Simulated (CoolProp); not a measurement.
A single-stage vapour-compression cycle with the fluid: evaporating at 231.15 K (dew point), condensing at 270.15 K (bubble point), superheat 8 K, subcooling 0 K, compressor efficiency 0.9, no pressure losses. The same conditions are run with several fluids, on thermodynamics alone (safety and materials aside).

The numbers come from the reference Helmholtz-energy equation of state of each fluid (R407C: Lemmon 2003; propylene: Lemmon 2013; R13: Platzer 1990; R125: Lemmon 2005; R1234yf: Lemmon 2022; trans-2-butene: Lemmon 2005) in CoolProp. The equations of Platzer and Polt are older, rougher fits. Blends and air are pseudo-pure fits.

### Question
Rank R407C, propylene, R13, R125, R1234yf, trans-2-butene by cooling COP, highest first.

### Answer
trans-2-butene (4.69), propylene (4.54), R1234yf (4.49), R125 (4.35), R13 (3.93), R407C (3.75)

| fluid | pressure ratio | discharge temperature (K) | refrigerating effect (kJ/kg) | volumetric capacity (kJ/m³) |
|---|---|---|---|---|
| R407C | 6.65 | 312.9 | 197 | 680 |
| propylene | 4.11 | 299.9 | 353 | 1010 |
| R13 | 3.25 | 292.7 | 90.3 | 3020 |
| R125 | 4.50 | 284.8 | 120 | 1030 |
| R1234yf | 5.06 | 283.5 | 145 | 483 |
| trans-2-butene | 6.31 | 295.5 | 370 | 146 |
